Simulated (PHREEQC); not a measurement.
PHREEQC input (ion-association model, phreeqc.dat):

```
SOLUTION 1
  temp 75
  units mol/kgw
  pH 7 charge
  F 0.03666
  Si 0.00061
  P 0.2
  S(6) 0.00024
END
```

Output (species under 1e-08 mol/kgw left out):

```
Initial solution 1.

-----------------------------Solution composition------------------------------

	Elements           Molality       Moles

	F                 3.666e-02   3.666e-02
	P                 2.000e-01   2.000e-01
	S(6)              2.400e-04   2.400e-04
	Si                6.100e-04   6.100e-04

----------------------------Description of solution----------------------------

                                       pH  =   1.560      Charge balance
                                       pe  =   4.000
    Specific Conductance (µS/cm,  75°C)  = 25312
                        Density (g/cm³)  =   0.98532
                               Volume (L)  =   1.03558
                        Activity of water  =   0.995
                 Ionic strength (mol/kgw)  =   3.269e-02
                       Mass of water (kg)  =   1.000e+00
                 Total alkalinity (eq/kg)  =  -2.371e-01
                       Temperature (°C)  =  75.00
                  Electrical balance (eq)  =  -2.376e-14
 Percent error, 100*(Cat-|An|)/(Cat+|An|)  =  -0.00
                               Iterations  =  11
                                  Total H  = 1.116473e+02
                                  Total O  = 5.630727e+01

----------------------------Distribution of species----------------------------

                                               Log       Log       Log    mole V
   Species          Molality    Activity  Molality  Activity     Gamma  cm³/mol

   H+              3.207e-02   2.755e-02    -1.494    -1.560    -0.066      0.00
   H2O             5.551e+01   9.955e-01     1.744    -0.002     0.000     18.48
F             3.666e-02
   HF              3.267e-02   3.292e-02    -1.486    -1.483     0.003     13.82
   SiF6-2          5.870e-04   2.856e-04    -3.231    -3.544    -0.313     43.14
   F-              3.629e-04   2.990e-04    -3.440    -3.524    -0.084     -2.20
   HF2-            5.145e-05   4.270e-05    -4.289    -4.370    -0.081     22.61
P             2.000e-01
   H3PO4           1.698e-01   1.711e-01    -0.770    -0.767     0.003     48.99
   H2PO4-          3.021e-02   2.531e-02    -1.520    -1.597    -0.077     31.85
   HPO4-2          1.490e-07   7.250e-08    -6.827    -7.140    -0.313      4.17
S(6)          2.400e-04
   HSO4-           2.035e-04   1.689e-04    -3.692    -3.772    -0.081     41.56
   SO4-2           3.655e-05   1.773e-05    -4.437    -4.751    -0.314     16.23
Si            6.100e-04
   SiF6-2          5.870e-04   2.856e-04    -3.231    -3.544    -0.313     43.14
   H4SiO4          2.300e-05   2.317e-05    -4.638    -4.635     0.003     49.53

------------------------------Saturation indices-------------------------------

  Phase               SI** log IAP   log K(348 K,   1 atm)

  Chalcedony       -1.58     -4.63   -3.05  SiO2
  H2(g)           -11.32    -14.45   -3.13  H2
  H2O(g)           -0.42     -0.00    0.42  H2O
  O2(g)           -46.56    -49.66   -3.10  O2
  Quartz           -1.28     -4.63   -3.35  SiO2
  SiO2(a)          -2.27     -4.63   -2.36  SiO2

**For a gas, SI = log10(fugacity). Fugacity = pressure * phi / 1 atm.
  For ideal gases, phi = 1.
```

Precipitation was switched off in this run. Complexes and solids missing from the database can't appear. Away from 25 °C the constants follow the database's enthalpies or fits; those with neither stay at their 25 °C values. SiF6-2 is the database's only silicon fluoride. Rows of some solids may be left out of the saturation table. The pe isn't typed and stays at its default of 4, so the indices of metals, sulfur and redox gases mean little. Solids whose constants lack an enthalpy keep their 25 °C log K in the table.
